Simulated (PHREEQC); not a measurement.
Part of a PHREEQC output (ion-association model, phreeqc.dat) (species under 1e-09 mol/kgw left out):

```
Initial solution 1.

-----------------------------Solution composition------------------------------

	Elements           Molality       Moles

	F                 1.405e-01   1.405e-01
	Na                5.100e-04   5.100e-04

----------------------------Description of solution----------------------------

                                       pH  =   2.182      Charge balance
                                       pe  =   4.000
    Specific Conductance (µS/cm,  80°C)  = 6597
                        Density (g/cm³)  =   0.97277
                               Volume (L)  =   1.03089
                        Activity of water  =   0.998
                 Ionic strength (mol/kgw)  =   7.714e-03
                       Mass of water (kg)  =   1.000e+00
                 Total alkalinity (eq/kg)  =  -1.400e-01
                       Temperature (°C)  =  80.00
                  Electrical balance (eq)  =  -7.216e-11
 Percent error, 100*(Cat-|An|)/(Cat+|An|)  =  -0.00
                               Iterations  =   9
                                  Total H  = 1.111524e+02
                                  Total O  = 5.550622e+01

----------------------------Distribution of species----------------------------

                                               Log       Log       Log    mole V
   Species          Molality    Activity  Molality  Activity     Gamma  cm³/mol

   H+              7.205e-03   6.577e-03    -2.142    -2.182    -0.040      0.00
   H2O             5.551e+01   9.975e-01     1.744    -0.001     0.000     18.54
F             1.405e-01
   HF              1.300e-01   1.303e-01    -0.886    -0.885     0.001     13.90
   F-              4.953e-03   4.461e-03    -2.305    -2.351    -0.045     -2.60
   HF2-            2.761e-03   2.490e-03    -2.559    -2.604    -0.045     22.35
   NaF             1.178e-06   1.180e-06    -5.929    -5.928     0.001      8.44
Na            5.100e-04
   Na+             5.088e-04   4.597e-04    -3.293    -3.338    -0.044      0.16
   NaF             1.178e-06   1.180e-06    -5.929    -5.928     0.001      8.44

------------------------------Saturation indices-------------------------------

  Phase               SI** log IAP   log K(353 K,   1 atm)

  H2(g)           -12.59    -15.71   -3.13  H2
  H2O(g)           -0.33     -0.00    0.33  H2O
  O2(g)           -42.86    -45.97   -3.11  O2

**For a gas, SI = log10(fugacity). Fugacity = pressure * phi / 1 atm.
  For ideal gases, phi = 1.
```

Q: What share of the F does its main species hold, and what mean charge does dissolved F carry?

A: HF holds 93 % of the F; over all its species the charge per F is -0.05.

No solid was allowed to form. Constants without temperature data keep their 25 °C values here. Rows of some solids may be left out of the saturation table. The pe isn't typed and stays at its default of 4, so the indices of metals, sulfur and redox gases mean little. The printed conductance leaves out ions that have no diffusion coefficient in the database. Solids whose constants lack an enthalpy keep their 25 °C log K in the table.
